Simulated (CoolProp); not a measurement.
The numbers come from the reference Helmholtz-energy equation of state, Akasaka 2012 in CoolProp.

**Question.** For CF3OCH3 (HFE-143m), give the phase and the cv (kJ/(kg K)), speed of sound (m/s) at 420 K and 0.204 MPa.

**Answer.** 
- 420 K and 0.204 MPa: gas; cv 1.04, speed of sound 192
